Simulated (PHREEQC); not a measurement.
Part of a PHREEQC output (ion-association model, phreeqc.dat) (species under 1e-09 mol/kgw left out):

```
Initial solution 1.

-----------------------------Solution composition------------------------------

	Elements           Molality       Moles

	Al                2.200e-04   2.200e-04
	C(4)              1.232e-04   1.232e-04  Equilibrium with CO2(g)
	Cl                1.200e-02   1.200e-02
	Na                1.140e-03   1.140e-03
	S(6)              9.000e-04   9.000e-04

----------------------------Description of solution----------------------------

                                       pH  =   1.994      Charge balance
                                       pe  =   4.000
    Specific Conductance (µS/cm,  82°C)  = 11848
                        Density (g/cm³)  =   0.97085
                               Volume (L)  =   1.03060
                        Activity of water  =   1.000
                 Ionic strength (mol/kgw)  =   1.378e-02
                       Mass of water (kg)  =   1.000e+00
                 Total alkalinity (eq/kg)  =  -1.200e-02
                       Total CO2 (mol/kg)  =   1.232e-04
                       Temperature (°C)  =  82.00
                  Electrical balance (eq)  =   1.312e-13
 Percent error, 100*(Cat-|An|)/(Cat+|An|)  =   0.00
                               Iterations  =  24
                                  Total H  = 1.110244e+02
                                  Total O  = 5.551007e+01

----------------------------Distribution of species----------------------------

                                               Log       Log       Log    mole V
   Species          Molality    Activity  Molality  Activity     Gamma  cm³/mol

   H+              1.137e-02   1.014e-02    -1.944    -1.994    -0.050      0.00
   H2O             5.551e+01   9.996e-01     1.744    -0.000     0.000     18.56
Al            2.200e-04
   Al+3            1.656e-04   5.924e-05    -3.781    -4.227    -0.447    -46.32
   AlSO4+          5.122e-05   4.490e-05    -4.291    -4.348    -0.057     (0)
   AlOH+2          2.672e-06   1.603e-06    -5.573    -5.795    -0.222    -30.08
   Al(SO4)2-       2.607e-07   2.286e-07    -6.584    -6.641    -0.057     (0)
   AlHSO4+2        1.607e-07   9.426e-08    -6.794    -7.026    -0.232     (0)
   Al(OH)2+        5.029e-08   4.426e-08    -7.299    -7.354    -0.055     (0)
C(4)          1.232e-04
   CO2             1.232e-04   1.236e-04    -3.909    -3.908     0.001     37.54
   HCO3-           6.245e-09   5.496e-09    -8.204    -8.260    -0.055     25.61
   (CO2)2          1.091e-09   1.095e-09    -8.962    -8.961     0.001     75.07
Cl            1.200e-02
   Cl-             1.200e-02   1.048e-02    -1.921    -1.979    -0.059     17.39
Na            1.140e-03
   Na+             1.139e-03   9.993e-04    -2.943    -3.000    -0.057      0.23
   NaSO4-          9.936e-07   8.745e-07    -6.003    -6.058    -0.055      9.62
S(6)          9.000e-04
   HSO4-           6.305e-04   5.518e-04    -3.200    -3.258    -0.058     41.37
   SO4-2           2.166e-04   1.289e-04    -3.664    -3.890    -0.225     15.35
   AlSO4+          5.122e-05   4.490e-05    -4.291    -4.348    -0.057     (0)
   NaSO4-          9.936e-07   8.745e-07    -6.003    -6.058    -0.055      9.62
   Al(SO4)2-       2.607e-07   2.286e-07    -6.584    -6.641    -0.057     (0)
   AlHSO4+2        1.607e-07   9.426e-08    -6.794    -7.026    -0.232     (0)

------------------------------Saturation indices-------------------------------

  Phase               SI** log IAP   log K(355 K,   1 atm)

  Al(OH)3(a)       -5.93      1.75    7.68  Al(OH)3
  CO2(g)           -2.00     -3.91   -1.91  CO2	 Pressure   0.0 atm, phi 1.000
  Gibbsite         -3.67      1.75    5.43  Al(OH)3
  H2(g)           -12.22    -15.34   -3.13  H2
  H2O(g)           -0.30     -0.00    0.30  H2O
  Halite           -6.59     -4.98    1.61  NaCl
  O2(g)           -43.14    -46.25   -3.11  O2

**For a gas, SI = log10(fugacity). Fugacity = pressure * phi / 1 atm.
  For ideal gases, phi = 1.
```

**Question.** What share of the Al does its main species hold, and what mean charge does dissolved Al carry?

**Answer.** Al+3 holds 75 % of the Al; over all its species the charge per Al is 2.52.

No solid was allowed to form. Complexes and solids missing from the database can't appear. At this temperature some constants are extrapolated from 25 °C, and those without enthalpy data are left unchanged. Rows of some solids may be left out of the saturation table. The pe isn't typed and stays at its default of 4, so the indices of metals, sulfur and redox gases mean little. Solids whose constants lack an enthalpy keep their 25 °C log K in the table.
